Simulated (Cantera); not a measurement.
Input (Python, Cantera) and output of one run.

```python
import numpy as np
import cantera as ct

gas_names = """
    Fe FeO Fe(OH)2 H HO2 H2 H2O H2O2 H2S H2SO4 O OH O2 O3 S SH SO SO2 SO3 S2 S2O S8
""".split()
cond_names = """
    Fe(a) Fe(c) Fe(d) Fe(L) FeO(s) FeO(L) Fe(OH)2(s) Fe(OH)3(s) FeS(a) FeS(b) FeS(c) FeS(L) FeSO4(s)
    FeS2(s) Fe2O3(s) Fe2S3O12(s) Fe3O4(s) H2O(s) H2O(L) H2SO4(L) S(cr1) S(cr2) S(L)
""".split()


# ... load() reads the species with a 1 bar reference pressure and builds the phases ...
atoms = {
    'FeS2': {'Fe': 1, 'S': 2},
    'H2': {'H': 2},
    'H2O': {'H': 2, 'O': 1},
}
top_T = {'FeSO4(s)': 950, 'FeS2(s)': 1010, 'Fe2O3(s)': 1830, 'Fe2S3O12(s)': 1100, 'Fe3O4(s)': 1870}  # K; cautious upper limits of use, not melting points


# ... equilibrate(T, P, feed) seeds the gas with the atoms and calls Mixture.equilibrate('TP', solver="vcs", rtol=1e-11, max_steps=5000) ...
results = []
P = 13332.2  # Pa
for T in [1273, 1323, 1373, 1423, 1473, 1523, 1573, 1623, 1673, 1723, 1773, 1823, 1873, 1923]:
    for m in [130, 180, 230, 290, 340, 390, 440, 490, 540, 590, 640]:
        feed = {'FeS2': 1, 'H2': m, 'H2O': 0.43}  # mol
        mix = equilibrate(T, P, feed)
        results.append((T, P, feed, dict(zip(mix.species_names, mix.species_moles))))

for T, P, feed, n in results:
    print(f"{T:7g} {feed['H2']:10.4g}  " + (" + ".join(c for c in cond_names if n.get(c, 0) > 1e-12) or "gas only"))
```

Output:

```
   1273        130  FeS(c)
   1273        180  Fe(c) + FeS(c)
   1273        230  Fe(c) + FeS(c)
   1273        290  Fe(c) + FeS(c)
   1273        340  Fe(c)
   1273        390  Fe(c)
   1273        440  Fe(c)
   1273        490  Fe(c)
   1273        540  Fe(c)
   1273        590  Fe(c)
   1273        640  Fe(c)
   1323        130  Fe(c) + FeS(c)
   1323        180  Fe(c) + FeS(c)
   1323        230  Fe(c) + FeS(c)
   1323        290  Fe(c)
   1323        340  Fe(c)
   1323        390  Fe(c)
   1323        440  Fe(c)
   1323        490  Fe(c)
   1323        540  Fe(c)
   1323        590  Fe(c)
   1323        640  Fe(c)
   1373        130  Fe(c) + FeS(c)
   1373        180  Fe(c) + FeS(c)
   1373        230  Fe(c)
   1373        290  Fe(c)
   1373        340  Fe(c)
   1373        390  Fe(c)
   1373        440  Fe(c)
   1373        490  Fe(c)
   1373        540  Fe(c)
   1373        590  Fe(c)
   1373        640  Fe(c)
   1423        130  Fe(c) + FeS(c)
   1423        180  Fe(c)
   1423        230  Fe(c)
   1423        290  Fe(c)
   1423        340  Fe(c)
   1423        390  Fe(c)
   1423        440  Fe(c)
   1423        490  Fe(c)
   1423        540  Fe(c)
   1423        590  Fe(c)
   1423        640  Fe(c)
   1473        130  Fe(c) + FeS(L)
   1473        180  Fe(c)
   1473        230  Fe(c)
   1473        290  Fe(c)
   1473        340  Fe(c)
   1473        390  Fe(c)
   1473        440  Fe(c)
   1473        490  Fe(c)
   1473        540  Fe(c)
   1473        590  Fe(c)
   1473        640  Fe(c)
   1523        130  Fe(c)
   1523        180  Fe(c)
   1523        230  Fe(c)
   1523        290  Fe(c)
   1523        340  Fe(c)
   1523        390  Fe(c)
   1523        440  Fe(c)
   1523        490  Fe(c)
   1523        540  Fe(c)
   1523        590  Fe(c)
   1523        640  Fe(c)
   1573        130  Fe(c)
   1573        180  Fe(c)
   1573        230  Fe(c)
   1573        290  Fe(c)
   1573        340  Fe(c)
   1573        390  Fe(c)
   1573        440  Fe(c)
   1573        490  Fe(c)
   1573        540  Fe(c)
   1573        590  Fe(c)
   1573        640  Fe(c)
   1623        130  Fe(c)
   1623        180  Fe(c)
   1623        230  Fe(c)
   1623        290  Fe(c)
   1623        340  Fe(c)
   1623        390  Fe(c)
   1623        440  Fe(c)
   1623        490  Fe(c)
   1623        540  Fe(c)
   1623        590  Fe(c)
   1623        640  Fe(c)
   1673        130  Fe(d)
   1673        180  Fe(d)
   1673        230  Fe(d)
   1673        290  Fe(d)
   1673        340  Fe(d)
   1673        390  Fe(d)
   1673        440  Fe(d)
   1673        490  Fe(d)
   1673        540  Fe(d)
   1673        590  Fe(d)
   1673        640  Fe(d)
   1723        130  Fe(d)
   1723        180  Fe(d)
   1723        230  Fe(d)
   1723        290  Fe(d)
   1723        340  Fe(d)
   1723        390  Fe(d)
   1723        440  Fe(d)
   1723        490  Fe(d)
   1723        540  Fe(d)
   1723        590  Fe(d)
   1723        640  Fe(d)
   1773        130  Fe(d)
   1773        180  Fe(d)
   1773        230  Fe(d)
   1773        290  Fe(d)
   1773        340  Fe(d)
   1773        390  Fe(d)
   1773        440  Fe(d)
   1773        490  Fe(d)
   1773        540  Fe(d)
   1773        590  Fe(d)
   1773        640  Fe(d)
   1823        130  Fe(L)
   1823        180  Fe(L)
   1823        230  Fe(L)
   1823        290  Fe(L)
   1823        340  Fe(L)
   1823        390  Fe(L)
   1823        440  Fe(L)
   1823        490  Fe(L)
   1823        540  Fe(L)
   1823        590  Fe(L)
   1823        640  Fe(L)
   1873        130  Fe(L)
   1873        180  Fe(L)
   1873        230  Fe(L)
   1873        290  Fe(L)
   1873        340  Fe(L)
   1873        390  Fe(L)
   1873        440  Fe(L)
   1873        490  Fe(L)
   1873        540  Fe(L)
   1873        590  Fe(L)
   1873        640  Fe(L)
   1923        130  Fe(L)
   1923        180  Fe(L)
   1923        230  Fe(L)
   1923        290  Fe(L)
   1923        340  Fe(L)
   1923        390  Fe(L)
   1923        440  Fe(L)
   1923        490  Fe(L)
   1923        540  Fe(L)
   1923        590  Fe(L)
   1923        640  Fe(L)
```

These are equilibrium values from Cantera (NASA tables, ideal gas, pure condensed phases), not measurements of a reactor. Metal and sulfide melt together well below either melting point, which pure phases cannot show. Mutual solubility and eutectic melting of coexisting phases are not modelled. FeS: taken at fixed stoichiometry.
